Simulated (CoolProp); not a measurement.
A simple Rankine cycle with acetone: condensing at 295.15 K, boiler at 0.148 MPa, turbine inlet 345.7 K, turbine efficiency 0.65, pump efficiency 0.6, no recuperator. Each further row changes one setting.

The numbers come from the reference Helmholtz-energy equation of state, Lemmon 2006 in CoolProp. It is a short technical equation, of lower accuracy than the large ones.

| case | thermal efficiency (%) | net work (kJ/kg) | heat in (kJ/kg) | turbine exit temperature (K) | volume ratio over the turbine |
|---|---|---|---|---|---|
| as stated | 8.0 | 47.7 | 597 | 303.6 | 5.03 |
| turbine inlet 365.7 K | 8.1 | 51.1 | 629 | 324.4 | 5.03 |
| condensing temperature 287.15 K | 9.3 | 57.0 | 614 | 295.6 | 7.08 |
| boiler pressure 0.104 MPa | 6.5 | 39.0 | 601 | 313.1 | 3.58 |
| turbine efficiency 0.55 | 6.8 | 40.3 | 597 | 308.9 | 5.13 |
